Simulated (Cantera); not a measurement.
What does this Cantera script print?

```python
import numpy as np
import cantera as ct

gas = ct.Solution("gri30.yaml")
gas.TPX = 1075, 100000, {'C2H4': 0.018, 'O2': 0.049, 'N2': 1}
reactor = ct.IdealGasConstPressureReactor(gas, energy="off", clone=False)
net = ct.ReactorNet([reactor])
net.rtol, net.atol = 1e-08, 1e-18
show = ['C2H4', 'O2', 'C2H', 'H2', 'HO2']
times = np.geomspace(3e-05, 1, 10)

steps = ct.SolutionArray(gas, extra=["t"])
rows = []
print(f"{'t/s':>10s}{'T/K':>9s}{'P/Pa':>11s}" + "".join(f"{s:>11s}" for s in show))
for t in times:
    while net.time < t:
        t_next = net.step()
        steps.append(gas.state, t=t_next)
    rows.append([np.interp(t, steps.t, y) for y in (steps.T, steps.P, *steps(*show).X.T)])
    print(f"{t:10.3e}{rows[-1][0]:9.1f}{rows[-1][1]:11.4g}" + "".join(f"{x:11.3e}" for x in rows[-1][2:]))
rate = np.gradient(steps.T, steps.t)
print("integrator steps:", len(steps.t))
if steps.T.max() > steps.T[0] + 200:
    print(f"time of steepest temperature rise: {steps.t[rate.argmax()]:.4e} s")
gas.TPX = 1075, 100000, {'C2H4': 0.018, 'O2': 0.049, 'N2': 1}
gas.equilibrate("TP")
print(f"equilibrium (TP): T = {gas.T:.1f} K  " + "  ".join(f"{s} {gas[s].X[0]:.3e}" for s in show))
```

Output:

```
       t/s      T/K       P/Pa       C2H4         O2        C2H         H2        HO2
 3.000e-05   1075.0      1e+05  1.687e-02  4.592e-02  1.107e-26  1.157e-10  2.176e-14
 9.543e-05   1075.0      1e+05  1.687e-02  4.592e-02  5.595e-26  3.681e-10  1.278e-13
 3.035e-04   1075.0      1e+05  1.687e-02  4.592e-02  2.221e-25  1.171e-09  5.619e-13
 9.655e-04   1075.0      1e+05  1.687e-02  4.592e-02  1.147e-24  3.724e-09  2.484e-12
 3.071e-03   1075.0      1e+05  1.687e-02  4.592e-02  1.077e-23  1.185e-08  1.604e-11
 9.769e-03   1075.0      1e+05  1.687e-02  4.592e-02  4.590e-22  3.773e-08  3.341e-10
 3.107e-02   1075.0      1e+05  1.687e-02  4.592e-02  1.776e-16  7.835e-07  3.477e-06
 9.884e-02   1075.0      1e+05  2.062e-17  7.371e-07  7.426e-23  3.352e-03  5.722e-10
 3.144e-01   1075.0      1e+05  1.119e-16  9.533e-09  1.525e-23  3.910e-03  7.575e-12
 1.000e+00   1075.0      1e+05  2.866e-16  5.242e-10  8.588e-24  4.142e-03  3.981e-13
integrator steps: 3109
equilibrium (TP): T = 1075.0 K  C2H4 1.646e-19  O2 1.780e-17  C2H 3.150e-30  H2 4.810e-03  HO2 1.347e-21
```

Model: GRI-Mech 3.0 (53 species, 325 reactions), integrated in Cantera. GRI-Mech 3.0 was tuned for natural gas; its chemistry of ethylene as a main component is partial and can be far from experiment. The temperature is held fixed by assumption; the heat of reaction is taken as removed at once.
